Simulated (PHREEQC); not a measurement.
Part of a PHREEQC output (ion-association model, wateq4f.dat) (species under 1e-09 mol/kgw left out):

```
Initial solution 1.

-----------------------------Solution composition------------------------------

	Elements           Molality       Moles

	F                 3.137e-02   3.137e-02
	N(-3)             1.240e-04   1.240e-04
	S(6)              2.500e-02   2.500e-02
	Si                6.200e-05   6.200e-05

----------------------------Description of solution----------------------------

                                       pH  =   1.551      Charge balance
                                       pe  =   4.000
                        Activity of water  =   0.999
                 Ionic strength (mol/kgw)  =   4.001e-02
                       Mass of water (kg)  =   1.000e+00
                 Total alkalinity (eq/kg)  =  -8.125e-02
                       Temperature (°C)  =  45.00
                  Electrical balance (eq)  =  -1.851e-12
 Percent error, 100*(Cat-|An|)/(Cat+|An|)  =  -0.00
                               Iterations  =  10
                                  Total H  = 1.110939e+02
                                  Total O  = 5.560622e+01

----------------------------Distribution of species----------------------------

                                               Log       Log       Log    mole V
   Species          Molality    Activity  Molality  Activity     Gamma  cm³/mol

   H+              3.274e-02   2.810e-02    -1.485    -1.551    -0.066      0.00
   H2O             5.551e+01   9.985e-01     1.744    -0.001     0.000     18.19
F             3.137e-02
   HF              2.830e-02   2.856e-02    -1.548    -1.544     0.004     (0)
   H2F2            9.969e-04   1.006e-03    -3.001    -2.997     0.004     (0)
   F-              5.682e-04   4.662e-04    -3.246    -3.331    -0.086     (0)
   HF2-            6.941e-05   5.696e-05    -4.159    -4.244    -0.086     (0)
   SiF6-2          6.198e-05   2.981e-05    -4.208    -4.526    -0.318     (0)
N(-3)         1.240e-04
   NH4+            1.188e-04   9.841e-05    -3.925    -4.007    -0.082     (0)
   NH4SO4-         5.174e-06   4.309e-06    -5.286    -5.366    -0.079     (0)
S(6)          2.500e-02
   HSO4-           1.790e-02   1.484e-02    -1.747    -1.829    -0.082     (0)
   SO4-2           7.093e-03   3.399e-03    -2.149    -2.469    -0.320     (0)
   NH4SO4-         5.174e-06   4.309e-06    -5.286    -5.366    -0.079     (0)
Si            6.200e-05
   SiF6-2          6.198e-05   2.981e-05    -4.208    -4.526    -0.318     (0)
   H4SiO4          1.700e-08   1.716e-08    -7.769    -7.765     0.004     (0)

------------------------------Saturation indices-------------------------------

  Phase               SI** log IAP   log K(318 K,   1 atm)

  Chalcedony       -4.43     -7.76   -3.33  SiO2
  Cristobalite     -4.43     -7.76   -3.33  SiO2
  H2(g)           -11.10    -14.33   -3.23  H2
  H2O(g)           -1.03     -0.00    1.03  H2O
  NH3(g)          -12.52    -11.13    1.39  NH3
  O2(g)           -54.66    -57.67   -3.01  O2
  Quartz           -4.06     -7.76   -3.70  SiO2
  Silicagel        -4.95     -7.76   -2.81  SiO2
  SiO2(a)          -5.21     -7.76   -2.56  SiO2

**For a gas, SI = log10(fugacity). Fugacity = pressure * phi / 1 atm.
  For ideal gases, phi = 1.
```

Problem. What share of the F does its main species hold, and what mean charge does dissolved F carry?

Solution. HF holds 90 % of the F; over all its species the charge per F is -0.02.

No solid was allowed to form. Complexes and solids missing from the database can't appear. wateq4f.dat counts part of the HF as a dimer, H2F2, which phreeqc.dat doesn't know; its constant is uncertain. Away from 25 °C the constants follow the database's enthalpies or fits; those with neither stay at their 25 °C values. SiF6-2 is the database's only silicon fluoride. Rows of some solids may be left out of the saturation table. The pe isn't typed and stays at its default of 4, so the indices of metals, sulfur and redox gases mean little. Solids whose constants lack an enthalpy keep their 25 °C log K in the table.
